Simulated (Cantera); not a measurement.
Source: NASA polynomial tables (part measured, part estimated), evaluated in Cantera. Values are per mole of reaction as written; species without (g) are pure solids or liquids, kept so even where they would boil at 1 bar.

2 Na(g) + H2O2(g) → 2 NaOH, with ΔH° = -929.9 kJ and ΔS° = -412.5 J/K at 300 K.

Q: How far is the shortcut ΔG° ≈ ΔH°(300 K) − T·ΔS°(300 K) from the full temperature-dependent value at 823, 873, 923, 973, 1023, 1073, 1123, 1173 K?

A: 
```csv
T (K),shortcut (kJ),full (kJ),difference (kJ),difference in log10 K,condensed phases
823,-590.5,-616.4,26.0,-1.65,NaOH(l)
873,-569.8,-601.1,31.3,-1.87,NaOH(l)
923,-549.2,-586.0,36.7,-2.08,NaOH(l)
973,-528.6,-571.0,42.4,-2.28,NaOH(l)
1023,-508.0,-556.2,48.3,-2.46,NaOH(l)
1073,-487.3,-541.6,54.2,-2.64,NaOH(l)
1123,-466.7,-527.1,60.4,-2.81,NaOH(l)
1173,-446.1,-512.7,66.6,-2.97,NaOH(l)
```
The shortcut ignores heat capacities and the phase changes listed.
